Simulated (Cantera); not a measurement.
Charge: 1 mol Si3N4, 2.5 mol HF, 40 mol H2, a varied amount of H2O, at 0.0680 bar.

These are equilibrium values from Cantera (NASA tables, ideal gas, pure condensed phases), not measurements of a reactor. Candidate condensed phases: H2O, Si, SiO2, Si2N2O, Si3N4; 58 gas species. Mutual solubility and eutectic melting of coexisting phases are not modelled. The tables' values for SiF2, SiF3 are old estimates. The tables hold silica as quartz up to 1696 K and as liquid above; real silica turns to tridymite and cristobalite and melts near 1996 K. Rates play no part.

Stable condensed phases, one row left out:

```
T in °C \ n(H2O) in mol
         1.8 2.1 2.5 2.9 3.4 4.1 4.8 5.6 6.7 7.9 9.3  11  13
   1502    A   A   B   C   C   C   C   C   C   C   C   C   C
   1452    A   A   D   C   C   C   C   C   C   C   C   C   C
   1402    D   D   D   D   D   D   C   C   C   C   C   C   C
   1352    D   D   D   D   D   D   C   C   C   C   C   C   C
   1252    D   D   D   D   D   D   D   C   C   C   C   C   C
   1202    D   D   D   D   D   D   D   C   C   C   C   C   C
   1152    D   D   D   D   D   D   D   C   C   C   C   C   C
   1102    D   D   D   D   D   D   D   C   C   C   C   C   C
   1052    D   D   D   D   D   D   D   C   C   C   C   C   C
   1002    D   D   D   D   D   D   D   C   C   C   C   C   C
```

A: Si2N2O; B: gas only; C: SiO2; D: SiO2 + Si2N2O.

Problem. Give the row for 1302 °C.

Solution. 1.8: SiO2 + Si2N2O; 2.1: SiO2 + Si2N2O; 2.5: SiO2 + Si2N2O; 2.9: SiO2 + Si2N2O; 3.4: SiO2 + Si2N2O; 4.1: SiO2 + Si2N2O; 4.8: SiO2 + Si2N2O; 5.6: SiO2; 6.7: SiO2; 7.9: SiO2; 9.3: SiO2; 11: SiO2; 13: SiO2.
